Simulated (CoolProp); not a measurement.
A single-stage vapour-compression cycle with 1-butene: evaporating at 329.15 K (dew point), condensing at 395.15 K (bubble point), superheat 2 K, subcooling 5 K, compressor efficiency 0.85, no pressure losses. Each further row changes one setting.

Computed with CoolProp (reference Helmholtz-energy equation of state, Lemmon 2005). It is a short technical equation, of lower accuracy than the large ones.

```tsv
case	cooling COP	pressure ratio	discharge temperature (K)	refrigerating effect (kJ/kg)	volumetric capacity (kJ/m³)
as stated	___	3.86	397.7	157	2600
evaporating temperature 334.15 K	___	3.42	397.7	___	___
condensing temperature 390.15 K	2.92	3.53	392.3	172	___
subcooling 10 K	2.77	3.86	397.7	173	2870
superheat 12 K	2.63	3.86	___	176	2770
compressor efficiency 0.75	2.21	3.86	___	157	2600
```

Q: Fill in the missing entries.

A: 
- as stated, cooling COP: 2.50
- evaporating temperature 334.15 K, cooling COP: 2.86
- evaporating temperature 334.15 K, refrigerating effect (kJ/kg): 162
- evaporating temperature 334.15 K, volumetric capacity (kJ/m³): 3040
- condensing temperature 390.15 K, volumetric capacity (kJ/m³): 2860
- superheat 12 K, discharge temperature (K): 405.3
- compressor efficiency 0.75, discharge temperature (K): 400.3
